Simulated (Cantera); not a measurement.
A perfectly stirred reactor is fed with C₂H₆ : O₂ : N₂ = 0.0022 : 0.015 : 1 (molar parts), at 3.40 bar; it is held at 1325 K, and followed from long to short residence time.

Cantera simulation using GRI-Mech 3.0 (53 species, 325 reactions); the numbers are that mechanism's predictions, not measurements.

**Question.** What does this change do: temperature 1325 to 973 K?

**Answer.** 
```json
[
 {"quantity": "x(C₂H₆) at τ = 3.70 s", "before": "1.77e-7", "after": "3.24e-5"},
 {"quantity": "x(O₂) at τ = 3.70 s", "before": "0.00718", "after": "0.00814"},
 {"quantity": "x(HCN) at τ = 3.70 s", "before": "3.49e-10", "after": "<1e-12"},
 {"quantity": "x(H₂O) at τ = 3.70 s", "before": "0.00647", "after": "0.00611"},
 {"quantity": "x(H₂) at τ = 3.70 s", "before": "6.37e-7", "after": "2.78e-5"},
 {"quantity": "x(C₂H₆) at τ = 0.130 s", "before": "1.59e-6", "after": "0.000404"},
 {"quantity": "x(O₂) at τ = 0.130 s", "before": "0.00725", "after": "0.0120"},
 {"quantity": "x(HCN) at τ = 0.130 s", "before": "1.35e-9", "after": "<1e-12"},
 {"quantity": "x(H₂O) at τ = 0.130 s", "before": "0.00644", "after": "0.00328"},
 {"quantity": "x(H₂) at τ = 0.130 s", "before": "6.88e-6", "after": "0.000148"}
]
```

**Question.** What does this change do: pressure from 3.40 bar to 1.60 bar?

**Answer.** 
```csv
quantity,before,after
x(C₂H₆) at τ = 3.70 s,1.77e-7,2.03e-7
x(O₂) at τ = 3.70 s,0.00718,0.00718
x(HCN) at τ = 3.70 s,3.49e-10,4.73e-10
x(H₂O) at τ = 3.70 s,0.00647,0.00647
x(H₂) at τ = 3.70 s,6.37e-7,1.51e-6
x(C₂H₆) at τ = 0.130 s,1.59e-6,1.58e-6
x(O₂) at τ = 0.130 s,0.00725,0.00725
x(HCN) at τ = 0.130 s,1.35e-9,1.30e-9
x(H₂O) at τ = 0.130 s,0.00644,0.00643
x(H₂) at τ = 0.130 s,6.88e-6,1.48e-5
```

**Question.** What does this change do: pressure from 3.40 bar to 6.90 bar?

**Answer.** 
```tsv
quantity	before	after
x(C₂H₆) at τ = 3.70 s	1.77e-7	1.61e-7
x(O₂) at τ = 3.70 s	0.00718	0.00718
x(HCN) at τ = 3.70 s	3.49e-10	1.98e-10
x(H₂O) at τ = 3.70 s	0.00647	0.00648
x(H₂) at τ = 3.70 s	6.37e-7	3.16e-7
x(C₂H₆) at τ = 0.130 s	1.59e-6	1.80e-6
x(O₂) at τ = 0.130 s	0.00725	0.00726
x(HCN) at τ = 0.130 s	1.35e-9	1.23e-9
x(H₂O) at τ = 0.130 s	0.00644	0.00645
x(H₂) at τ = 0.130 s	6.88e-6	4.11e-6
```
